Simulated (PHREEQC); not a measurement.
PHREEQC input (ion-association model, phreeqc.dat):

```
SOLUTION 1
  temp 75
  units mg/kgw
  pH 2.61
  pe 12.6
  Na 285
  K 1.89
  Ca 392
  Mg 49.1
  Cl 486
  S(6) 1350 as SO4
  Zn 1.98
  Cu(2) 70.6
END
```

Output (species under 1e-08 mol/kgw left out):

```
Initial solution 1.

-----------------------------Solution composition------------------------------

	Elements           Molality       Moles

	Ca                9.780e-03   9.780e-03
	Cl                1.371e-02   1.371e-02
	Cu(2)             1.111e-03   1.111e-03
	K                 4.834e-05   4.834e-05
	Mg                2.020e-03   2.020e-03
	Na                1.240e-02   1.240e-02
	S(6)              1.405e-02   1.405e-02
	Zn                3.029e-05   3.029e-05

----------------------------Description of solution----------------------------

                                       pH  =   2.610
                                       pe  =  12.600
    Specific Conductance (µS/cm,  75°C)  = 9539
                        Density (g/cm³)  =   0.97708
                               Volume (L)  =   1.02616
                        Activity of water  =   0.999
                 Ionic strength (mol/kgw)  =   4.822e-02
                       Mass of water (kg)  =   1.000e+00
                 Total alkalinity (eq/kg)  =  -6.188e-03
                       Temperature (°C)  =  75.00
                  Electrical balance (eq)  =   2.702e-03
 Percent error, 100*(Cat-|An|)/(Cat+|An|)  =   4.20
                               Iterations  =   6
                                  Total H  = 1.110186e+02
                                  Total O  = 5.556243e+01

----------------------------Distribution of species----------------------------

                                               Log       Log       Log    mole V
   Species          Molality    Activity  Molality  Activity     Gamma  cm³/mol

   H+              2.913e-03   2.455e-03    -2.536    -2.610    -0.074      0.00
   H2O             5.551e+01   9.991e-01     1.744    -0.000     0.000     18.48
Ca            9.780e-03
   Ca+2            7.308e-03   3.235e-03    -2.136    -2.490    -0.354    -17.95
   CaSO4           2.350e-03   2.376e-03    -2.629    -2.624     0.005      8.59
   CaHSO4+         1.226e-04   9.887e-05    -3.911    -4.005    -0.093     (0)
Cl            1.371e-02
   Cl-             1.361e-02   1.088e-02    -1.866    -1.963    -0.097     17.85
   CuCl+           9.954e-05   7.987e-05    -4.002    -4.098    -0.096     -6.57
   ZnCl+           2.058e-06   1.651e-06    -5.687    -5.782    -0.096     14.52
   CuCl2           7.336e-07   7.418e-07    -6.135    -6.130     0.005     64.77
   ZnCl2           2.211e-08   2.236e-08    -7.655    -7.651     0.005     45.04
Cu(2)         1.111e-03
   Cu+2            7.384e-04   3.350e-04    -3.132    -3.475    -0.343    -27.33
   CuSO4           2.723e-04   2.754e-04    -3.565    -3.560     0.005     16.71
   CuCl+           9.954e-05   7.987e-05    -4.002    -4.098    -0.096     -6.57
   CuCl2           7.336e-07   7.418e-07    -6.135    -6.130     0.005     64.77
K             4.834e-05
   K+              4.632e-05   3.699e-05    -4.334    -4.432    -0.098     10.11
   KSO4-           2.015e-06   1.643e-06    -5.696    -5.784    -0.089     34.28
Mg            2.020e-03
   Mg+2            1.035e-03   4.704e-04    -2.985    -3.328    -0.343    -23.10
   MgSO4           9.842e-04   9.951e-04    -3.007    -3.002     0.005      6.94
Na            1.240e-02
   Na+             1.216e-02   9.855e-03    -1.915    -2.006    -0.091      0.26
   NaSO4-          2.380e-04   1.941e-04    -3.623    -3.712    -0.089     11.67
S(6)          1.405e-02
   SO4-2           6.923e-03   2.996e-03    -2.160    -2.524    -0.364     16.47
   HSO4-           3.152e-03   2.542e-03    -2.501    -2.595    -0.093     41.61
   CaSO4           2.350e-03   2.376e-03    -2.629    -2.624     0.005      8.59
   MgSO4           9.842e-04   9.951e-04    -3.007    -3.002     0.005      6.94
   CuSO4           2.723e-04   2.754e-04    -3.565    -3.560     0.005     16.71
   NaSO4-          2.380e-04   1.941e-04    -3.623    -3.712    -0.089     11.67
   CaHSO4+         1.226e-04   9.887e-05    -3.911    -4.005    -0.093     (0)
   ZnSO4           8.238e-06   8.330e-06    -5.084    -5.079     0.005     17.05
   KSO4-           2.015e-06   1.643e-06    -5.696    -5.784    -0.089     34.28
   Zn(SO4)2-2      3.450e-07   1.459e-07    -6.462    -6.836    -0.374     12.37
Zn            3.029e-05
   Zn+2            1.963e-05   8.530e-06    -4.707    -5.069    -0.362    -27.58
   ZnSO4           8.238e-06   8.330e-06    -5.084    -5.079     0.005     17.05
   ZnCl+           2.058e-06   1.651e-06    -5.687    -5.782    -0.096     14.52
   Zn(SO4)2-2      3.450e-07   1.459e-07    -6.462    -6.836    -0.374     12.37
   ZnCl2           2.211e-08   2.236e-08    -7.655    -7.651     0.005     45.04

------------------------------Saturation indices-------------------------------

  Phase               SI** log IAP   log K(348 K,   1 atm)

  Gypsum           -0.30     -5.01   -4.72  CaSO4:2H2O
  H2(g)           -30.62    -33.76   -3.13  H2
  H2O(g)           -0.42     -0.00    0.42  H2O
  Halite           -5.57     -3.97    1.60  NaCl
  O2(g)            -7.95    -11.05   -3.10  O2
  Sylvite          -7.51     -6.40    1.11  KCl
  Zn(OH)2(e)      -11.35      0.15   11.50  Zn(OH)2

**For a gas, SI = log10(fugacity). Fugacity = pressure * phi / 1 atm.
  For ideal gases, phi = 1.
```

Precipitation was switched off in this run. Constants without temperature data keep their 25 °C values here. Rows of some solids may be left out of the saturation table. Solids whose constants lack an enthalpy keep their 25 °C log K in the table.
